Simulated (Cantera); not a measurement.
A Cantera script and what it prints.

```python
import numpy as np
import cantera as ct

gas_names = """
    H2S H2 H
""".split()
cond_names = """
    Ni(cr) Ni(L) Ni3S2(I) Ni3S2(II) Ni3S2(L)
""".split()


def load(file, names, dense=False):
    # The tables refer to 1 bar. Condensed volumes are neglected.
    table = {s.name: s for s in ct.Species.list_from_file(file)}
    out = []
    for n in names:
        d = dict(table[n].input_data)
        d["thermo"] = dict(d["thermo"], **{"reference-pressure": 1e5})
        if dense:
            d["equation-of-state"] = {"model": "constant-volume", "density": "1e6 g/cm^3"}
        out.append(ct.Species.from_dict(d))
    return out


species = {s.name: s for s in load("nasa_gas.yaml", gas_names) + load("nasa_condensed.yaml", cond_names)}
# Each term lists the table entries of one substance; the one whose range holds T is used.
reactions = {
    '2 H2S(g) + 3 Ni = Ni3S2 + 2 H2(g)':
        [(-2, ['H2S']), (-3, ['Ni(cr)', 'Ni(L)']), (1, ['Ni3S2(I)', 'Ni3S2(II)', 'Ni3S2(L)']), (2, ['H2'])],
    '4 H(g) + Ni3S2 = 2 H2S(g) + 3 Ni':
        [(-4, ['H']), (-1, ['Ni3S2(I)', 'Ni3S2(II)', 'Ni3S2(L)']), (2, ['H2S']), (3, ['Ni(cr)', 'Ni(L)'])],
}


def pick(names, T):
    return next(species[n] for n in names if species[n].thermo.min_temp <= T <= species[n].thermo.max_temp)


results = []
for label, terms in reactions.items():
    print(label)
    print("     T/K   dH/kJ  dS/(J/K)   dG/kJ   log10 K")
    for T in [300, 1475, 1550, 1625, 1700, 1775]:
        used = [(nu, pick(names, T)) for nu, names in terms]
        dH = sum(nu * s.thermo.h(T) for nu, s in used) / 1e6
        dS = sum(nu * s.thermo.s(T) for nu, s in used) / 1e3
        dG = dH - T * dS / 1e3
        logK = -dG * 1e6 / (ct.gas_constant * T * np.log(10))
        results.append((label, T, dH, dS, dG, logK, [s.name for _, s in used]))
        print(f"{T:8g} {dH:8.1f} {dS:8.1f} {dG:8.1f} {logK:8.2f}")
```

Output:

```
2 H2S(g) + 3 Ni = Ni3S2 + 2 H2(g)
     T/K   dH/kJ  dS/(J/K)   dG/kJ   log10 K
     300   -175.3   -105.7   -143.5    24.99
    1475    -48.5     40.8   -108.7     3.85
    1550    -45.2     43.0   -111.8     3.77
    1625    -42.1     44.9   -115.1     3.70
    1700    -39.2     46.7   -118.6     3.64
    1775    -88.0     18.5   -120.7     3.55
4 H(g) + Ni3S2 = 2 H2S(g) + 3 Ni
     T/K   dH/kJ  dS/(J/K)   dG/kJ   log10 K
     300   -696.8    -91.9   -669.2   116.51
    1475   -850.2   -275.9   -443.3    15.70
    1550   -854.9   -279.0   -422.5    14.24
    1625   -859.4   -281.8   -401.5    12.91
    1700   -863.6   -284.3   -380.3    11.68
    1775   -816.0   -256.8   -360.2    10.60
```

Standard-state values (1 bar) from the NASA 1993 polynomials, evaluated with Cantera. Condensed species are held in their standard states even where they would react or evaporate.
